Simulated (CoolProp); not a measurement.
The fluid at 418.73 K and 0.0213 MPa expands adiabatically to 0.00431 MPa with isentropic efficiency 1. The same conditions are run with several fluids, on thermodynamics alone (safety and materials aside).

Model: reference Helmholtz-energy equation of state of each fluid (m-xylene: Zhou 2012; R22: Kamei 1995; R142b: Lemmon 2006; R404A: Lemmon 2003; isopentane: Lemmon 2006), in CoolProp. Blends and air are pseudo-pure fits.

Rank m-xylene, R22, R142b, R404A, isopentane by work (kJ/kg), highest first.

isopentane (73.8), R22 (58.1), R404A (53.4), R142b (51.8), m-xylene (50.2)

```csv
fluid,final temperature (K),final density (kg/m³)
m-xylene,386.7,0.143
R22,340.0,0.132
R142b,365.8,0.142
R404A,366.5,0.138
isopentane,383.8,0.0975
```
